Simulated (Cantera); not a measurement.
A Cantera script and what it prints.

```python
import numpy as np
import cantera as ct

gas_names = """
    O2 N2
""".split()
cond_names = """
    V(cr) VN(s) VO(s) V2O3(s) V2O4(II) V2O5(L)
""".split()


def load(file, names, dense=False):
    # The tables refer to 1 bar. Condensed volumes are neglected.
    table = {s.name: s for s in ct.Species.list_from_file(file)}
    out = []
    for n in names:
        d = dict(table[n].input_data)
        d["thermo"] = dict(d["thermo"], **{"reference-pressure": 1e5})
        if dense:
            d["equation-of-state"] = {"model": "constant-volume", "density": "1e6 g/cm^3"}
        out.append(ct.Species.from_dict(d))
    return out


species = {s.name: s for s in load("nasa_gas.yaml", gas_names) + load("nasa_condensed.yaml", cond_names)}
T = 1650
g = {n: (s.thermo.h(T) - T * s.thermo.s(T)) / (ct.gas_constant * T * np.log(10)) for n, s in species.items()}
valid = cond_names  # the entries whose range holds T


def stable(la, lb):
    # potentials (over RT ln 10) of the two non-metals from log10 p(O2) and log10 p(N2) in bar
    mu = {}
    mu["O"] = (g["O2"] + la) / 2
    mu["N"] = (g["N2"] + lb) / 2
    cost = {}
    for n in valid:
        c = species[n].composition
        cost[n] = (g[n] - sum(c.get(e, 0) * m for e, m in mu.items())) / c["V"]
    return min(cost, key=cost.get)


results = []
for lb in [0, -0.8, -1.7, -2.5, -3.3, -4.2, -5, -5.8, -6.7, -7.5, -8.3, -9.2, -10]:
    row = [stable(la, lb) for la in [-21, -19.9, -18.8, -17.7, -16.6, -15.5, -14.4, -13.3, -12.2, -11.1, -9.9, -8.8, -7.7, -6.6, -5.5, -4.4, -3.3, -2.2, -1.1, 0]]
    results.append(row)
    print(f"{lb:6.1f}  " + " ".join(f"{valid.index(n):x}" for n in row))
print("key: " + ", ".join(f"{i:x} {n}" for i, n in enumerate(valid)))
```

Output:

```
   0.0  1 1 1 1 1 1 1 3 3 3 3 3 3 3 4 4 4 4 5 5
  -0.8  1 1 1 1 1 1 1 3 3 3 3 3 3 3 4 4 4 4 5 5
  -1.7  1 1 1 1 1 1 2 3 3 3 3 3 3 3 4 4 4 4 5 5
  -2.5  1 1 1 1 1 2 2 3 3 3 3 3 3 3 4 4 4 4 5 5
  -3.3  1 1 1 1 2 2 2 3 3 3 3 3 3 3 4 4 4 4 5 5
  -4.2  1 1 1 2 2 2 2 3 3 3 3 3 3 3 4 4 4 4 5 5
  -5.0  1 1 1 2 2 2 2 3 3 3 3 3 3 3 4 4 4 4 5 5
  -5.8  0 0 0 2 2 2 2 3 3 3 3 3 3 3 4 4 4 4 5 5
  -6.7  0 0 0 2 2 2 2 3 3 3 3 3 3 3 4 4 4 4 5 5
  -7.5  0 0 0 2 2 2 2 3 3 3 3 3 3 3 4 4 4 4 5 5
  -8.3  0 0 0 2 2 2 2 3 3 3 3 3 3 3 4 4 4 4 5 5
  -9.2  0 0 0 2 2 2 2 3 3 3 3 3 3 3 4 4 4 4 5 5
 -10.0  0 0 0 2 2 2 2 3 3 3 3 3 3 3 4 4 4 4 5 5
key: 0 V(cr), 1 VN(s), 2 VO(s), 3 V2O3(s), 4 V2O4(II), 5 V2O5(L)
```

Cantera with NASA thermochemical tables; ideal gases at 1 bar, condensed phases pure. VN, VO: taken at fixed stoichiometry. Not in the tables: V3O5 to V6O13, V2N.
